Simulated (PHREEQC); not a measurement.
A made-up water analysis in mg/kgw, 20 °C, pH 3.25, pe 12.6:

| constituent | mg/kgw |
|---|---|
| Na | 609 |
| K | 205 |
| Ca | 174 |
| Mg | 371 |
| Cl | 131 |
| S(6) as SO4 | 4500 |
| Mn(2) | 1.93 |
| Fe(3) | 1750 |
| O(0) (dissolved oxygen) | 8.32 |
| Sr | 3.33 |
| Pb | 8.67 |

Cl is adjusted to close the charge balance.
Valence states are taken as typed.

All values are PHREEQC results (ion-association model, wateq4f.dat), not measurements.

Problem. Give the saturation index SI = log(IAP/K) of Anglesite (PbSO4), Mirabilite (Na2SO4:10H2O), before anything precipitates. Which could form?

Solution. Anglesite +0.34; Mirabilite -4.22. Supersaturated: Anglesite. (pH 3.25.)

A positive SI says that a solid can form, not how fast.
